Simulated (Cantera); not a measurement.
An isothermal, constant-pressure homogeneous reactor starts with 1.35 % C₂H₆, 2.31 % O₂, 96.3 % N₂, at 1375 K and 10.0 bar.

Model: GRI-Mech 3.0 (53 species, 325 reactions), integrated in Cantera. The temperature is held fixed by assumption; the heat of reaction is taken as removed at once.

x: mole fraction; the columns are a selection and need not sum to one.

```csv
t (s),x C₂H₆,x O₂,x H₂O,x C₂H₄,x O,x CO₂,x H
6.00e-6,0.0135,0.0231,1.21e-6,6.78e-6,1.54e-8,1.44e-9,2.47e-7
3.18e-5,0.0128,0.0229,0.000201,0.000614,2.57e-7,3.13e-7,4.12e-6
0.000169,0.00119,0.0136,0.00961,0.00620,3.21e-6,0.000231,2.91e-5
0.000896,7.35e-5,0.00277,0.0188,0.00126,2.39e-7,0.00139,7.11e-6
0.00476,?,?,0.0205,?,?,?,?
0.0252,4.66e-6,0.000152,0.0208,0.000221,9.28e-10,0.00241,4.89e-7
0.134,9.77e-7,1.73e-5,0.0206,0.000155,3.43e-11,0.00278,1.61e-7
0.710,6.52e-7,3.63e-8,0.0199,0.000155,<1e-12,0.00354,1.28e-7
3.77,6.63e-7,<1e-12,0.0177,0.000170,<1e-12,0.00570,1.40e-7
20.0,6.65e-7,<1e-12,0.0163,?,<1e-12,?,1.44e-7
```

**Question.** Complete the blanks.

**Answer.** 
- 0.00476, x C₂H₆: 2.09e-5
- 0.00476, x O₂: 0.000724
- 0.00476, x C₂H₄: 0.000463
- 0.00476, x O: 1.69e-8
- 0.00476, x CO₂: 0.00200
- 0.00476, x H: 1.83e-6
- 20.0, x C₂H₄: 0.000151
- 20.0, x CO₂: 0.00688
